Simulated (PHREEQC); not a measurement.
Reverse-osmosis reject: an equilibrium model

Synthetic water in mmol/kgw, 25 °C, pH 6.32: Na 58.3; K 0.0127; Ca 6.17; Mg 4.04; Cl 60.3; S(6) 10.4; Alkalinity (meq/kgw) 5.57e-05; Br 0.999; Ba 0.02; Li 1.71.

Valence states are taken as typed.

All values are PHREEQC results (Pitzer model, pitzer.dat), not measurements.

No solid was allowed to form.

Question: Estimate the specific conductance, osmotic coefficient.

Answer: specific conductance 8340 µS/cm; osmotic coefficient 0.896.

Question: In which forms is C present?

Answer: HCO3- 53 %, CO2 47 % of the C.

The solution is supersaturated, for example in Barite, so a real one may precipitate; this is no full list.
